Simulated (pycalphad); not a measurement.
All values are pycalphad results on the COST 507 light-alloy database (1999) (1 atm), not direct measurements. The data set is of 1999 and partly superseded. Diffusion is slow at the low end, where real alloys seldom reach equilibrium.

Question: Which phases does Cu-83 at.% Fe hold at 1404 K, with what compositions and amounts?

Answer: liquid with 4.0 at.% Fe and fcc with 93.1 at.% Fe. The lever rule gives (83 − 4.0)/(93.1 − 4.0) = 0.89 of fcc and 0.11 of liquid.

Question: Which phases does Cu-85 at.% Fe hold at 1456 K, with what compositions and amounts?

Answer: liquid with 5.1 at.% Fe and fcc with 92.5 at.% Fe. The lever rule gives (85 − 5.1)/(92.5 − 5.1) = 0.91 of fcc and 0.09 of liquid.

Question: Which phases does Cu-80 at.% Fe hold at 1714 K, with what compositions and amounts?

Answer: liquid with 54.6 at.% Fe and fcc with 89.7 at.% Fe. The lever rule gives (80 − 54.6)/(89.7 − 54.6) = 0.72 of fcc and 0.28 of liquid.

Question: Which phases does Cu-11 at.% Fe hold at 526 K, with what compositions and amounts?

Answer: fcc with <0.01 at.% Fe and bcc with >99.99 at.% Fe. The lever rule gives (11 − 0.0)/(100.0 − 0.0) = 0.11 of bcc and 0.89 of fcc.
